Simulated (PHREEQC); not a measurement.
Part of a PHREEQC output (ion-association model, wateq4f.dat) (species under 1e-09 mol/kgw left out):

```
Initial solution 1.

-----------------------------Solution composition------------------------------

	Elements           Molality       Moles

	Cl                1.600e-01   1.600e-01
	F                 1.200e-03   1.200e-03
	Na                1.612e-01   1.612e-01

----------------------------Description of solution----------------------------

                                       pH  =   7.125      Charge balance
                                       pe  =   4.000
                        Activity of water  =   0.995
                 Ionic strength (mol/kgw)  =   1.611e-01
                       Mass of water (kg)  =   1.000e+00
                 Total alkalinity (eq/kg)  =   2.862e-18
                       Temperature (°C)  =  25.00
                  Electrical balance (eq)  =  -9.874e-13
 Percent error, 100*(Cat-|An|)/(Cat+|An|)  =  -0.00
                               Iterations  =   4
                                  Total H  = 1.110124e+02
                                  Total O  = 5.550622e+01

----------------------------Distribution of species----------------------------

                                               Log       Log       Log    mole V
   Species          Molality    Activity  Molality  Activity     Gamma  cm³/mol

   OH-             1.833e-07   1.327e-07    -6.737    -6.877    -0.140     (0)
   H+              9.305e-08   7.500e-08    -7.031    -7.125    -0.094      0.00
   H2O             5.551e+01   9.945e-01     1.744    -0.002     0.000     18.07
Cl            1.600e-01
   Cl-             1.600e-01   1.165e-01    -0.796    -0.934    -0.138     (0)
F             1.200e-03
   F-              1.144e-03   8.286e-04    -2.942    -3.082    -0.140     (0)
   NaF             5.591e-05   5.802e-05    -4.253    -4.236     0.016     (0)
   HF              8.981e-08   9.320e-08    -7.047    -7.031     0.016     (0)
Na            1.612e-01
   Na+             1.611e-01   1.217e-01    -0.793    -0.915    -0.122     (0)
   NaF             5.591e-05   5.802e-05    -4.253    -4.236     0.016     (0)

------------------------------Saturation indices-------------------------------

  Phase               SI** log IAP   log K(298 K,   1 atm)

  H2(g)           -22.25    -25.40   -3.15  H2
  H2O(g)           -1.51     -0.00    1.51  H2O
  Halite           -3.43     -1.85    1.58  NaCl
  O2(g)           -38.69    -41.59   -2.89  O2

**For a gas, SI = log10(fugacity). Fugacity = pressure * phi / 1 atm.
  For ideal gases, phi = 1.
```

Q: What share of the F does its main species hold, and what mean charge does dissolved F carry?

A: F- holds 95 % of the F; over all its species the charge per F is -0.95.

Precipitation was switched off in this run. Rows of some solids may be left out of the saturation table. The pe isn't typed and stays at its default of 4, so the indices of metals, sulfur and redox gases mean little.
